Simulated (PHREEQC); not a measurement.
PHREEQC input (ion-association model, wateq4f.dat):

```
SOLUTION 1
  temp 50
  units mol/kgw
  pH 7 charge
  Cl 0.056
  S(6) 0.0063
  Zn 0.0024
  Ni 0.0039
END
```

Output:

```
Initial solution 1.

-----------------------------Solution composition------------------------------

	Elements           Molality       Moles

	Cl                5.600e-02   5.600e-02
	Ni                3.900e-03   3.900e-03
	S(6)              6.300e-03   6.300e-03
	Zn                2.400e-03   2.400e-03

----------------------------Description of solution----------------------------

                                       pH  =   1.369      Charge balance
                                       pe  =   4.000
                        Activity of water  =   0.998
                 Ionic strength (mol/kgw)  =   6.936e-02
                       Mass of water (kg)  =   1.000e+00
                 Total alkalinity (eq/kg)  =  -5.600e-02
                       Temperature (°C)  =  50.00
                  Electrical balance (eq)  =   2.782e-17
 Percent error, 100*(Cat-|An|)/(Cat+|An|)  =   0.00
                               Iterations  =   9
                                  Total H  = 1.110684e+02
                                  Total O  = 5.553142e+01

----------------------------Distribution of species----------------------------

                                               Log       Log       Log    mole V
   Species          Molality    Activity  Molality  Activity     Gamma  cm³/mol

   H+              5.123e-02   4.273e-02    -1.291    -1.369    -0.079      0.00
   OH-             1.589e-12   1.239e-12   -11.799   -11.907    -0.108     (0)
   H2O             5.551e+01   9.980e-01     1.744    -0.001     0.000     18.23
Cl            5.600e-02
   Cl-             5.539e-02   4.333e-02    -1.257    -1.363    -0.107     (0)
   ZnCl+           3.386e-04   2.663e-04    -3.470    -3.575    -0.104     (0)
   NiCl+           1.916e-04   1.521e-04    -3.718    -3.818    -0.100     (0)
   NiCl2           2.355e-05   2.392e-05    -4.628    -4.621     0.007     (0)
   ZnCl2           1.305e-05   1.326e-05    -4.885    -4.878     0.007     (0)
   ZnCl3-          9.409e-07   7.401e-07    -6.026    -6.131    -0.104     (0)
   ZnCl4-2         4.754e-08   1.929e-08    -7.323    -7.715    -0.392     (0)
   ZnOHCl          2.723e-11   2.767e-11   -10.565   -10.558     0.007     (0)
H(0)          2.023e-14
   H2              1.011e-14   1.028e-14   -13.995   -13.988     0.007     (0)
Ni            3.900e-03
   Ni+2            3.521e-03   1.397e-03    -2.453    -2.855    -0.401     (0)
   NiCl+           1.916e-04   1.521e-04    -3.718    -3.818    -0.100     (0)
   NiSO4           1.643e-04   1.669e-04    -3.784    -3.777     0.007     (0)
   NiCl2           2.355e-05   2.392e-05    -4.628    -4.621     0.007     (0)
   Ni(SO4)2-2      9.302e-09   3.692e-09    -8.031    -8.433    -0.401     (0)
   NiOH+           2.873e-11   2.280e-11   -10.542   -10.642    -0.100     (0)
   Ni(OH)2         7.501e-20   7.622e-20   -19.125   -19.118     0.007     (0)
   Ni(OH)3-        2.242e-29   1.780e-29   -28.649   -28.750    -0.100     (0)
O(0)          0.000e+00
   O2              0.000e+00   0.000e+00   -56.968   -56.961     0.007     (0)
S(6)          6.300e-03
   HSO4-           4.774e-03   3.783e-03    -2.321    -2.422    -0.101     (0)
   SO4-2           1.246e-03   5.023e-04    -2.905    -3.299    -0.394     (0)
   NiSO4           1.643e-04   1.669e-04    -3.784    -3.777     0.007     (0)
   ZnSO4           1.143e-04   1.161e-04    -3.942    -3.935     0.007     (0)
   Zn(SO4)2-2      1.000e-06   3.971e-07    -6.000    -6.401    -0.401     (0)
   Ni(SO4)2-2      9.302e-09   3.692e-09    -8.031    -8.433    -0.401     (0)
Zn            2.400e-03
   Zn+2            1.932e-03   8.259e-04    -2.714    -3.083    -0.369     (0)
   ZnCl+           3.386e-04   2.663e-04    -3.470    -3.575    -0.104     (0)
   ZnSO4           1.143e-04   1.161e-04    -3.942    -3.935     0.007     (0)
   ZnCl2           1.305e-05   1.326e-05    -4.885    -4.878     0.007     (0)
   Zn(SO4)2-2      1.000e-06   3.971e-07    -6.000    -6.401    -0.401     (0)
   ZnCl3-          9.409e-07   7.401e-07    -6.026    -6.131    -0.104     (0)
   ZnCl4-2         4.754e-08   1.929e-08    -7.323    -7.715    -0.392     (0)
   ZnOH+           1.533e-10   1.217e-10    -9.815    -9.915    -0.100     (0)
   ZnOHCl          2.723e-11   2.767e-11   -10.565   -10.558     0.007     (0)
   Zn(OH)2         5.580e-18   5.670e-18   -17.253   -17.246     0.007     (0)
   Zn(OH)3-        5.276e-28   4.187e-28   -27.278   -27.378    -0.100     (0)
   Zn(OH)4-2       3.904e-39   1.550e-39   -38.408   -38.810    -0.401     (0)

------------------------------Saturation indices-------------------------------

  Phase               SI** log IAP   log K(323 K,   1 atm)

  Bianchite        -4.61     -6.39   -1.77  ZnSO4:6H2O
  Bunsenite       -11.21     -0.12   11.09  NiO
  Goslarite        -4.62     -6.39   -1.77  ZnSO4:7H2O
  H2(g)           -10.74    -13.99   -3.25  H2
  H2O(g)           -0.91     -0.00    0.91  H2O
  Morenosite       -3.97     -6.16   -2.19  NiSO4:7H2O
  Ni(OH)2         -12.64     -0.12   12.53  Ni(OH)2
  Ni4(OH)6SO4     -38.51     -6.51   32.00  Ni4(OH)6SO4
  O2(g)           -53.93    -56.96   -3.03  O2
  Retgersite       -4.18     -6.16   -1.98  NiSO4:6H2O
  Zincite(c)      -10.25     -0.35    9.90  ZnO
  Zincosite        -8.30     -6.38    1.92  ZnSO4
  Zn(OH)2-a       -12.80     -0.35   12.45  Zn(OH)2
  Zn(OH)2-b       -12.10     -0.35   11.75  Zn(OH)2
  Zn(OH)2-c       -12.55     -0.35   12.20  Zn(OH)2
  Zn(OH)2-e       -11.85     -0.35   11.50  Zn(OH)2
  Zn(OH)2-g       -12.06     -0.35   11.71  Zn(OH)2
  Zn2(OH)2SO4     -14.23     -6.73    7.50  Zn2(OH)2SO4
  Zn2(OH)3Cl      -18.62     -3.42   15.20  Zn2(OH)3Cl
  Zn3O(SO4)2      -28.61    -13.11   15.50  ZnO:2ZnSO4
  Zn4(OH)6SO4     -35.82     -7.42   28.40  Zn4(OH)6SO4
  Zn5(OH)8Cl2     -45.70     -7.20   38.50  Zn5(OH)8Cl2
  ZnCl2           -11.85     -5.81    6.04  ZnCl2
  ZnMetal         -34.75    -11.08   23.67  Zn
  ZnO(a)          -11.66     -0.35   11.31  ZnO
  ZnSO4:H2O        -5.21     -6.38   -1.17  ZnSO4:H2O

**For a gas, SI = log10(fugacity). Fugacity = pressure * phi / 1 atm.
  For ideal gases, phi = 1.
```

No solid was allowed to form. Constants without temperature data keep their 25 °C values here. Rows of some solids may be left out of the saturation table. The pe isn't typed and stays at its default of 4, so the indices of metals, sulfur and redox gases mean little. Solids whose constants lack an enthalpy keep their 25 °C log K in the table.
